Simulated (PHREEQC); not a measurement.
PHREEQC input (ion-association model, wateq4f.dat):

```
SOLUTION 1
  temp 25
  units mmol/kgw
  pH 7 charge
  Cs 49
  Si 1.8
  K 3.6
END
```

Output (species under 1e-12 mol/kgw left out):

```
Initial solution 1.

-----------------------------Solution composition------------------------------

	Elements           Molality       Moles

	Cs                4.900e-02   4.900e-02
	K                 3.600e-03   3.600e-03
	Si                1.800e-03   1.800e-03

----------------------------Description of solution----------------------------

                                       pH  =  12.608      Charge balance
                                       pe  =   4.000
                        Activity of water  =   0.998
                 Ionic strength (mol/kgw)  =   5.319e-02
                       Mass of water (kg)  =   1.000e+00
                 Total alkalinity (eq/kg)  =   5.260e-02
                       Temperature (°C)  =  25.00
                  Electrical balance (eq)  =   3.469e-17
 Percent error, 100*(Cat-|An|)/(Cat+|An|)  =   0.00
                               Iterations  =  10
                                  Total H  = 1.110675e+02
                                  Total O  = 5.556363e+01

----------------------------Distribution of species----------------------------

                                               Log       Log       Log    mole V
   Species          Molality    Activity  Molality  Activity     Gamma  cm³/mol

   OH-             5.022e-02   4.054e-02    -1.299    -1.392    -0.093     (0)
   H2O             5.551e+01   9.982e-01     1.744    -0.001     0.000     18.07
Cs            4.900e-02
   Cs+             4.900e-02   4.006e-02    -1.310    -1.397    -0.087     (0)
K             3.600e-03
   K+              3.600e-03   2.912e-03    -2.444    -2.536    -0.092     (0)
Si            1.800e-03
   H3SiO4-         1.212e-03   9.847e-04    -2.916    -3.007    -0.090     (0)
   H2SiO4-2        5.862e-04   2.717e-04    -3.232    -3.566    -0.334     (0)
   H4SiO4          1.626e-06   1.646e-06    -5.789    -5.784     0.005     (0)

------------------------------Saturation indices-------------------------------

  Phase               SI** log IAP   log K(298 K,   1 atm)

  Chalcedony       -2.23     -5.78   -3.55  SiO2
  Cristobalite     -2.19     -5.78   -3.59  SiO2
  H2(g)           -33.22    -36.37   -3.15  H2
  H2O(g)           -1.51     -0.00    1.51  H2O
  O2(g)           -16.76    -19.65   -2.89  O2
  Quartz           -1.80     -5.78   -3.98  SiO2
  Silicagel        -2.76     -5.78   -3.02  SiO2
  SiO2(a)          -3.07     -5.78   -2.71  SiO2

**For a gas, SI = log10(fugacity). Fugacity = pressure * phi / 1 atm.
  For ideal gases, phi = 1.
```

Precipitation was switched off in this run. Rows of some solids may be left out of the saturation table. The pe isn't typed and stays at its default of 4, so the indices of metals, sulfur and redox gases mean little.
